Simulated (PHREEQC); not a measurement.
Part of a PHREEQC output (ion-association model, phreeqc.dat) (species under 1e-09 mol/kgw left out):

```
Initial solution 1.

-----------------------------Solution composition------------------------------

	Elements           Molality       Moles

	Cl                1.100e-03   1.100e-03
	Cu(2)             1.000e-04   1.000e-04
	Na                1.340e-04   1.340e-04
	S(6)              1.670e-04   1.670e-04

----------------------------Description of solution----------------------------

                                       pH  =   2.982      Charge balance
                                       pe  =   4.000
    Specific Conductance (µS/cm,  20°C)  = 435
                        Density (g/cm³)  =   0.99825
                               Volume (L)  =   1.00182
                        Activity of water  =   1.000
                 Ionic strength (mol/kgw)  =   1.668e-03
                       Mass of water (kg)  =   1.000e+00
                 Total alkalinity (eq/kg)  =  -1.100e-03
                       Temperature (°C)  =  20.00
                  Electrical balance (eq)  =   4.771e-13
 Percent error, 100*(Cat-|An|)/(Cat+|An|)  =   0.00
                               Iterations  =   9
                                  Total H  = 1.110135e+02
                                  Total O  = 5.550688e+01

----------------------------Distribution of species----------------------------

                                               Log       Log       Log    mole V
   Species          Molality    Activity  Molality  Activity     Gamma  cm³/mol

   H+              1.088e-03   1.043e-03    -2.963    -2.982    -0.018      0.00
   H2O             5.551e+01   1.000e+00     1.744    -0.000     0.000     18.05
Cl            1.100e-03
   Cl-             1.100e-03   1.051e-03    -2.959    -2.978    -0.020     17.92
   CuCl+           1.891e-07   1.808e-07    -6.723    -6.743    -0.020      2.03
Cu(2)         1.000e-04
   Cu+2            9.775e-05   8.196e-05    -4.010    -4.086    -0.076    -26.54
   CuSO4           2.063e-06   2.064e-06    -5.686    -5.685     0.000     12.42
   CuCl+           1.891e-07   1.808e-07    -6.723    -6.743    -0.020      2.03
Na            1.340e-04
   Na+             1.339e-04   1.281e-04    -3.873    -3.893    -0.019     -1.75
   NaSO4-          8.297e-08   7.937e-08    -7.081    -7.100    -0.019     13.94
S(6)          1.670e-04
   SO4-2           1.527e-04   1.277e-04    -3.816    -3.894    -0.078     13.83
   HSO4-           1.217e-05   1.164e-05    -4.915    -4.934    -0.020     39.92
   CuSO4           2.063e-06   2.064e-06    -5.686    -5.685     0.000     12.42
   NaSO4-          8.297e-08   7.937e-08    -7.081    -7.100    -0.019     13.94

------------------------------Saturation indices-------------------------------

  Phase               SI** log IAP   log K(293 K,   1 atm)

  H2(g)           -14.00    -17.09   -3.09  H2
  H2O(g)           -1.63     -0.00    1.63  H2O
  Halite           -8.44     -6.87    1.57  NaCl
  O2(g)           -56.98    -59.84   -2.85  O2

**For a gas, SI = log10(fugacity). Fugacity = pressure * phi / 1 atm.
  For ideal gases, phi = 1.
```

What share of the S does its main species hold, and what mean charge does dissolved S carry?

SO4-2 holds 91 % of the S; over all its species the charge per S is -1.90.

Precipitation was switched off in this run. Rows of some solids may be left out of the saturation table. The pe isn't typed and stays at its default of 4, so the indices of metals, sulfur and redox gases mean little.
